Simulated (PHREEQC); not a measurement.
Nickel, zinc or cadmium bath: speciation

Make-up at 15 °C: 0.056 mol/kgw CdCl2, 9e-05 mol/kgw H3BO3 and 0.00032 mol/kgw NiCl2. It is in equilibrium with CO2 at log p = -1 (atm). Otherwise closed; pH follows from the charge balance.

Equilibrium calculation in PHREEQC: ion-association model, wateq4f.dat.

Question: Give the saturation index SI = log(IAP/K) of Otavite (CdCO3), CdOHCl (CdOHCl), before anything precipitates. Which could form?

Answer: Otavite -0.65; CdOHCl -2.90. All of them are undersaturated. (pH 4.33.)
